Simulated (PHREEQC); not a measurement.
Part of a PHREEQC output (Pitzer model, pitzer.dat) (species under 1e-09 mol/kgw left out):

```
Initial solution 1.

-----------------------------Solution composition------------------------------

	Elements           Molality       Moles

	Br                8.700e-03   8.700e-03
	C(4)              5.700e-03   5.700e-03
	Cl                4.000e-02   4.000e-02
	K                 8.700e-03   8.700e-03
	Na                4.570e-02   4.570e-02

----------------------------Description of solution----------------------------

                                       pH  =   7.944      Charge balance
                                       pe  =   4.000
    Specific Conductance (µS/cm,  85°C)  = 15666
                        Density (g/cm³)  =   0.97124
                               Volume (L)  =   1.03358
                        Activity of water  =   0.998
                 Ionic strength (mol/kgw)  =   5.448e-02
                       Mass of water (kg)  =   1.000e+00
                 Total alkalinity (eq/kg)  =   5.700e-03
                       Total CO2 (mol/kg)  =   5.700e-03
                       Temperature (°C)  =  85.00
                  Electrical balance (eq)  =   3.300e-11
 Percent error, 100*(Cat-|An|)/(Cat+|An|)  =   0.00
                               Iterations  =   9
                         Gamma iterations  =   3
                      Osmotic coefficient  =   0.93548
                         Density of water  =   0.96861
                                  Total H  = 1.110180e+02
                                  Total O  = 5.552324e+01

----------------------------Distribution of species----------------------------

                                                    MacInnes  MacInnes
                                MacInnes       Log       Log       Log    mole V
   Species          Molality    Activity  Molality  Activity     Gamma  cm³/mol

   OH-             3.569e-05   2.807e-05    -4.448    -4.552    -0.104     -4.52
   H+              1.425e-08   1.139e-08    -7.846    -7.944    -0.098      0.00
   H2O             5.551e+01   9.982e-01     1.744    -0.001     0.000     18.60
Br            8.700e-03
   Br-             8.700e-03   6.924e-03    -2.060    -2.160    -0.099     24.45
C(4)          5.700e-03
   HCO3-           5.502e-03   4.644e-03    -2.259    -2.333    -0.074     25.80
   CO2             1.167e-04   1.177e-04    -3.933    -3.929     0.004     37.74
   CO3-2           8.104e-05   2.959e-05    -4.091    -4.529    -0.438     -4.29
Cl            4.000e-02
   Cl-             4.000e-02   3.163e-02    -1.398    -1.500    -0.102     17.44
K             8.700e-03
   K+              8.700e-03   6.874e-03    -2.060    -2.163    -0.102     10.23
Na            4.570e-02
   Na+             4.570e-02   3.661e-02    -1.340    -1.436    -0.096      0.43

------------------------------Saturation indices-------------------------------

  Phase               SI** log IAP   log K(358 K,   1 atm)

  CO2(g)           -2.01     -3.93   -1.92  CO2
  H2O(g)           -0.25     -0.00    0.25  H2O
  Halite           -4.54     -2.94    1.61  NaCl
  Kalicinite       -4.70    -14.64   -9.94  KHCO3
  Nahcolite        -3.17    -13.91  -10.74  NaHCO3
  Natron           -6.58     -7.41   -0.82  Na2CO3:10H2O
  Sylvite          -4.95     -3.66    1.29  KCl
  Trona            -9.93    -21.31  -11.38  Na3H(CO3)2:2H2O

**For a gas, SI = log10(fugacity). Fugacity = pressure * phi / 1 atm.
  For ideal gases, phi = 1.
```

Question: What share of the C does its main species hold, and what mean charge does dissolved C carry?

Answer: HCO3- holds 97 % of the C; over all its species the charge per C is -0.99.

Precipitation was switched off in this run. At this temperature some constants are extrapolated from 25 °C, and those without enthalpy data are left unchanged. Rows of some solids may be left out of the saturation table. The pe isn't typed and stays at its default of 4, so the indices of metals, sulfur and redox gases mean little. Solids whose constants lack an enthalpy keep their 25 °C log K in the table.
